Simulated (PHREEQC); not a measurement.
Solution A (0.0028 mol KOH, 4e-07 mol H4SiO4 and 0.0032 mol CO2 per kg of water) is mixed with solution B (1.2 mmol/kgw Na2HAsO4, 8.2 mmol/kgw HCl and 1.9 mmol/kgw CuSO4) at 25 °C; shares are by mass of water, 1 kg in all. Oxygen is held at 0.21 atm. The system is closed to CO2. The run lets Cu(OH)2, Malachite, Brochantite, Antlerite, Atacamite, Chalcedony, Cu3(AsO4)2:6w, Halite, Mirabilite, Chalcanthite, Nahcolite, Natron precipitate or redissolve, and no other solid.

Equilibrium calculation in PHREEQC: ion-association model, wateq4f.dat.

```csv
share of solution B,pH,Malachite (mol),Cu3(AsO4)2:6w (mol)
0,7.17,0,0
0.1,?,9.06e-5,0
0.2,?,7.53e-5,3.30e-5
0.3,3.89,0,0
0.4,3.03,0,0
0.5,2.77,0,0
0.6,?,0,0
0.7,2.49,0,0
0.8,2.40,0,0
0.9,2.33,0,0
1,2.27,0,0
```

Problem. Complete the blanks.

Solution. 
- 0.1, pH: 6.35
- 0.2, pH: 5.59
- 0.6, pH: 2.61

The database has no arsenate complexes of Cu.
